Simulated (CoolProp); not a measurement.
Isopentane at 340.09 K and 0.065 MPa is throttled through a valve to 0.0158 MPa with no heat exchange. Each further row changes one setting.

Values from CoolProp's reference Helmholtz-energy equation of state, Lemmon 2006. It is a short technical equation, of lower accuracy than the large ones.

```json
[
 {"case": "as stated", "temperature change (K)": "-1.0", "final density (kg/m³)": "0.406"},
 {"case": "outlet pressure 0.00474 MPa", "temperature change (K)": "-1.2", "final density (kg/m³)": "0.122"},
 {"case": "outlet pressure 0.0205 MPa", "temperature change (K)": "-0.9", "final density (kg/m³)": "0.527"}
]
```
